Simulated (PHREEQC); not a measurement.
PHREEQC input (ion-association model, wateq4f.dat):

```
SOLUTION 1
  temp 25
  units mol/kgw
  pH 7 charge
  F 0.61692
  N(-3) 0.02764
  Si 0.00082
  B 0.14
END
```

Output (species under 1e-12 mol/kgw left out):

```
Initial solution 1.

-----------------------------Solution composition------------------------------

	Elements           Molality       Moles

	B                 1.400e-01   1.400e-01
	F                 6.169e-01   6.169e-01
	N(-3)             2.764e-02   2.764e-02
	Si                8.200e-04   8.200e-04

----------------------------Description of solution----------------------------

                                       pH  =   1.032      Charge balance
                                       pe  =   4.000
                        Activity of water  =   0.994
                 Ionic strength (mol/kgw)  =   1.429e-01
                       Mass of water (kg)  =   1.000e+00
                 Total alkalinity (eq/kg)  =  -5.893e-01
                       Temperature (°C)  =  25.00
                  Electrical balance (eq)  =  -4.395e-16
 Percent error, 100*(Cat-|An|)/(Cat+|An|)  =  -0.00
                               Iterations  =  13
                                  Total H  = 1.112918e+02
                                  Total O  = 5.550761e+01

----------------------------Distribution of species----------------------------

                                               Log       Log       Log    mole V
   Species          Molality    Activity  Molality  Activity     Gamma  cm³/mol

   H+              1.144e-01   9.280e-02    -0.941    -1.032    -0.091      0.00
   H2O             5.551e+01   9.944e-01     1.744    -0.002     0.000     18.07
B             1.400e-01
   BF4-            1.388e-01   9.889e-02    -0.858    -1.005    -0.147     (0)
   BF3OH-          1.145e-03   8.157e-04    -2.941    -3.088    -0.147     (0)
   H3BO3           5.977e-05   6.177e-05    -4.224    -4.209     0.014     (0)
   BF2(OH)2-       3.508e-05   2.500e-05    -4.455    -4.602    -0.147     (0)
   BF(OH)3-        1.100e-08   7.841e-09    -7.959    -8.106    -0.147     (0)
F             6.169e-01
   BF4-            1.388e-01   9.889e-02    -0.858    -1.005    -0.147     (0)
   HF              4.294e-02   4.438e-02    -1.367    -1.353     0.014     (0)
   H2F2            4.966e-03   5.132e-03    -2.304    -2.290     0.014     (0)
   BF3OH-          1.145e-03   8.157e-04    -2.941    -3.088    -0.147     (0)
   SiF6-2          8.200e-04   2.742e-04    -3.086    -3.562    -0.476     (0)
   F-              4.345e-04   3.188e-04    -3.362    -3.496    -0.134     (0)
   HF2-            7.398e-05   5.429e-05    -4.131    -4.265    -0.134     (0)
   BF2(OH)2-       3.508e-05   2.500e-05    -4.455    -4.602    -0.147     (0)
   BF(OH)3-        1.100e-08   7.841e-09    -7.959    -8.106    -0.147     (0)
N(-3)         2.764e-02
   NH4+            2.764e-02   2.106e-02    -1.558    -1.677    -0.118     (0)
   NH3             1.293e-10   1.293e-10    -9.888    -9.888     0.000     (0)
Si            8.200e-04
   SiF6-2          8.200e-04   2.742e-04    -3.086    -3.562    -0.476     (0)
   H4SiO4          2.199e-09   2.272e-09    -8.658    -8.644     0.014     (0)

------------------------------Saturation indices-------------------------------

  Phase               SI** log IAP   log K(298 K,   1 atm)

  Chalcedony       -5.09     -8.64   -3.55  SiO2
  Cristobalite     -5.05     -8.64   -3.59  SiO2
  H2(g)           -10.06    -13.21   -3.15  H2
  H2O(g)           -1.51     -0.00    1.51  H2O
  NH3(g)          -11.66     -9.89    1.77  NH3
  O2(g)           -63.06    -65.96   -2.89  O2
  Quartz           -4.66     -8.64   -3.98  SiO2
  Silicagel        -5.62     -8.64   -3.02  SiO2
  SiO2(a)          -5.93     -8.64   -2.71  SiO2

**For a gas, SI = log10(fugacity). Fugacity = pressure * phi / 1 atm.
  For ideal gases, phi = 1.
```

Precipitation was switched off in this run. SiF6-2 is the database's only silicon fluoride. Real BF4- forms and hydrolyses slowly; the run takes it at equilibrium. Rows of some solids may be left out of the saturation table. The pe isn't typed and stays at its default of 4, so the indices of metals, sulfur and redox gases mean little.
